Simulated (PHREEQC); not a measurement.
A solution holds 0.038 mol FeSO4, 0.0001 mol CuCl2, 4.6e-05 mol HCl and 0.0044 mol Na2SO4 per kg of water, at 25 °C. Closed to the air; pH follows from the charge balance.

All values are PHREEQC results (ion-association model, wateq4f.dat), not measurements.

Question: Give the saturation index SI = log(IAP/K) of Chalcanthite (CuSO4:5H2O), Cu(OH)2 (Cu(OH)2), Melanterite (FeSO4:7H2O), Tenorite (CuO), Antlerite (Cu3(OH)4SO4), Mirabilite (Na2SO4:10H2O), before anything precipitates. Which could form?

Answer: Chalcanthite -4.02; Cu(OH)2 -3.80; Melanterite -1.85; Tenorite -2.78; Antlerite -5.27; Mirabilite -5.27. All of them are undersaturated. (pH 4.75.)
